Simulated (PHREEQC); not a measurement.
Part of a PHREEQC output (ion-association model, phreeqc.dat) (species under 1e-09 mol/kgw left out):

```
Initial solution 1.

-----------------------------Solution composition------------------------------

	Elements           Molality       Moles

	B                 5.200e-04   5.200e-04
	F                 3.206e-01   3.206e-01
	N(-3)             1.602e-01   1.602e-01
	Si                9.600e-05   9.600e-05

----------------------------Description of solution----------------------------

                                       pH  =   3.405      Charge balance
                                       pe  =   4.000
    Specific Conductance (µS/cm,  71°C)  = 31858
                        Density (g/cm³)  =   0.98093
                               Volume (L)  =   1.02877
                        Activity of water  =   0.993
                 Ionic strength (mol/kgw)  =   1.608e-01
                       Mass of water (kg)  =   1.000e+00
                 Total alkalinity (eq/kg)  =  -1.604e-01
                       Temperature (°C)  =  71.00
                  Electrical balance (eq)  =  -2.828e-13
 Percent error, 100*(Cat-|An|)/(Cat+|An|)  =  -0.00
                               Iterations  =  19
                                  Total H  = 1.118117e+02
                                  Total O  = 5.550622e+01

----------------------------Distribution of species----------------------------

                                               Log       Log       Log    mole V
   Species          Molality    Activity  Molality  Activity     Gamma  cm³/mol

   H+              4.969e-04   3.935e-04    -3.304    -3.405    -0.101      0.00
   H2O             5.551e+01   9.927e-01     1.744    -0.003     0.000     18.44
B             5.200e-04
   BF4-            5.154e-04   3.793e-04    -3.288    -3.421    -0.133     (0)
   BF3OH-          4.373e-06   3.219e-06    -5.359    -5.492    -0.133     (0)
   BF2(OH)2-       2.713e-07   1.997e-07    -6.567    -6.700    -0.133     (0)
   H3BO3           1.336e-09   1.387e-09    -8.874    -8.858     0.016     41.46
F             3.206e-01
   F-              1.092e-01   7.689e-02    -0.962    -1.114    -0.152     -1.69
   HF              1.072e-01   1.112e-01    -0.970    -0.954     0.016     13.76
   HF2-            5.077e-02   3.737e-02    -1.294    -1.428    -0.133     23.01
   BF4-            5.154e-04   3.793e-04    -3.288    -3.421    -0.133     (0)
   SiF6-2          9.600e-05   2.796e-05    -4.018    -4.553    -0.536     44.62
   BF3OH-          4.373e-06   3.219e-06    -5.359    -5.492    -0.133     (0)
   BF2(OH)2-       2.713e-07   1.997e-07    -6.567    -6.700    -0.133     (0)
N(-3)         1.602e-01
   NH4+            1.602e-01   1.089e-01    -0.795    -0.963    -0.168     18.46
   NH3             2.492e-06   2.586e-06    -5.603    -5.587     0.016     24.61
Si            9.600e-05
   SiF6-2          9.600e-05   2.796e-05    -4.018    -4.553    -0.536     44.62

------------------------------Saturation indices-------------------------------

  Phase               SI** log IAP   log K(344 K,   1 atm)

  Chalcedony       -9.75    -12.84   -3.09  SiO2
  H2(g)           -15.00    -18.13   -3.14  H2
  H2O(g)           -0.50     -0.00    0.50  H2O
  NH3(g)           -6.58     -5.59    0.99  NH3
  O2(g)           -40.17    -43.26   -3.09  O2
  Quartz           -9.45    -12.84   -3.39  SiO2
  SiO2(a)         -10.46    -12.84   -2.38  SiO2

**For a gas, SI = log10(fugacity). Fugacity = pressure * phi / 1 atm.
  For ideal gases, phi = 1.
```

Problem. What share of the F does its main species hold, and what mean charge does dissolved F carry?

Solution. F- holds 34 % of the F; over all its species the charge per F is -0.50.

No solid was allowed to form. Constants without temperature data keep their 25 °C values here. SiF6-2 is the database's only silicon fluoride. Real BF4- forms and hydrolyses slowly; the run takes it at equilibrium. Rows of some solids may be left out of the saturation table. The pe isn't typed and stays at its default of 4, so the indices of metals, sulfur and redox gases mean little. The printed conductance leaves out ions that have no diffusion coefficient in the database. Solids whose constants lack an enthalpy keep their 25 °C log K in the table.
